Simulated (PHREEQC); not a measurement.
Synthetic water in mg/L, 90 °C, pH 5.96, pe 11.4: Na 0.0095; K 0.00266; Ca 0.0276; Mg 0.0171; Cl 0.00422; S(6) as SO4 0.0836; Alkalinity as HCO3 0.09; O(0) (dissolved oxygen) 2.77e-05; Br 4.13e-05; Si as SiO2 0.00219; Ba 0.00201; Sr 0.00319; Li 5.91e-06.

Na is adjusted to close the charge balance.
Valence states are taken as typed.

Equilibrium calculation in PHREEQC: ion-association model, phreeqc.dat.

Each row changes one thing in this solution. Precipitation was switched off in this run.

```csv
case,ionic strength (mol/kgw),CO2 (mol/kgw),HCO3- (mol/kgw),MgSO4 (mol/kgw),HSO4- (mol/kgw),MgOH+ (mol/kgw),SI of Quartz (SiO2),SI of Barite (BaSO4)
as made,6.74e-6,5.78e-6,2.21e-6,5.50e-10,5.02e-10,2.85e-10,-4.24,-4.42
pH from 5.96 to 5.5 at the same alkalinity,8.82e-6,3.40e-5,4.53e-6,5.48e-10,1.44e-9,9.87e-11,-4.24,-4.42
K from 0.00266 to 0.00133 mg/L,6.74e-6,5.78e-6,2.21e-6,5.50e-10,5.02e-10,2.85e-10,-4.24,-4.42
all concentrations times 3 at the same typed pH,1.80e-5,1.34e-5,5.17e-6,4.85e-9,1.49e-9,8.48e-10,-3.77,-3.48
Br from 4.13e-05 to 8.26e-05 mg/L,6.74e-6,5.78e-6,2.21e-6,5.50e-10,5.02e-10,2.85e-10,-4.24,-4.42
```

Species that the database lacks are ignored. Away from 25 °C the constants follow the database's enthalpies or fits; those with neither stay at their 25 °C values.
